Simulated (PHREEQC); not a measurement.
Solution (40 °C): 1.9 mmol/kgw HF, 13 mmol/kgw KF, 0.0053 mmol/kgw H4SiO4 and 0.042 mmol/kgw HCl. It is in equilibrium with CO2 at log p = -1 (atm). Otherwise closed; pH follows from the charge balance.

Equilibrium calculation in PHREEQC: ion-association model, wateq4f.dat.

### Question
Give the saturation index SI = log(IAP/K) of SiO2(a) (SiO2), Quartz (SiO2), Chalcedony (SiO2), before anything precipitates. Which could form?

### Answer
SiO2(a) -4.41; Quartz -3.23; Chalcedony -3.62. All of them are undersaturated. (pH 4.11.)

Constants without temperature data keep their 25 °C values here. SiF6-2 is the database's only silicon fluoride.

A positive SI says that a solid can form, not how fast.
